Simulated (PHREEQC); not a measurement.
Synthetic water in mmol/kgw, 55 °C, pH 6.69, pe 12.5:

| constituent | mmol/kgw |
|---|---|
| Na | 253 |
| K | 0.196 |
| Ca | 84.6 |
| Mg | 128 |
| Cl | 554 |
| S(6) | 72.5 |
| Alkalinity (meq/kgw) | 0.108 |
| Ba | 0.02 |
| N(5) | 0.159 |

Valence states are taken as typed.

Equilibrium calculation in PHREEQC: ion-association model, wateq4f.dat.

No solid was allowed to form.

Q: Predict the ionic strength, charge-balance error, activity of water.

A: ionic strength 0.780 mol/kgw; charge-balance error -1.8 %; activity of water 0.975.

Q: In which forms is S present?

A: MgSO4 47 %, SO4-2 30 %, CaSO4 17 %, NaSO4- 7.3 % of the S.

The solution is supersaturated, for example in Barite, Gypsum, so a real one may precipitate; this is no full list. The ionic strength is past about 0.7 mol/kgw, beyond the range of this activity model, so the values are rough. Constants without temperature data keep their 25 °C values here.
